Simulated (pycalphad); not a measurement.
Source of the numbers: pycalphad with the COST 507 light-alloy database (1999); pressure 1 atm. The data set is of 1999 and partly superseded. The system is extrapolated from its subsystems; higher-order compounds may be missing. Diffusion is slow at the low end, where real alloys seldom reach equilibrium.

Molar enthalpy of Al-0.4256Si-3.752Zr (wt.%) in equilibrium (SER reference):

```
T (K)  H (kJ/mol)                 phases
-----  ----------  ---------------------
1850        56.81                 LIQUID
1775        54.42                 LIQUID
1700        52.03                 LIQUID
1625        49.65                 LIQUID
1550        47.26                 LIQUID
1475        44.88                 LIQUID
1400        42.50                 LIQUID
1375        41.70                 LIQUID
1350        40.91                 LIQUID
1325        39.97         LIQUID + AL3ZR
1250        37.21         LIQUID + AL3ZR
1175        34.59         LIQUID + AL3ZR
1100        32.06         LIQUID + AL3ZR
1025        29.59         LIQUID + AL3ZR
950         27.16         LIQUID + AL3ZR
900         15.22  FCC_A1 + AL3ZR + SIZR
875         14.38  FCC_A1 + AL3ZR + SIZR
800         11.98  FCC_A1 + AL3ZR + SIZR
725          9.69  FCC_A1 + AL3ZR + SIZR
650          7.50  FCC_A1 + AL3ZR + SIZR
575          5.38  FCC_A1 + AL3ZR + SIZR
500          3.32  FCC_A1 + AL3ZR + SIZR
```

Cooling from 1350 K to 900 K, across the freezing range, releases 25.7 kJ/mol, or 927 J/g. The slope is 32 J/(mol K) in the liquid and 33 J/(mol K) just below the solidus, where it includes any heat of precipitation. Liquidus 1346 K, solidus 924 K. Changes were sought between steps of 25 K, so a narrower field can be missed.

Database names, with the compositions (at.%) that they take in these runs: AL3ZR: Al 75 Zr 25; SIZR: Si 50 Zr 50. FCC_A1 is fcc.
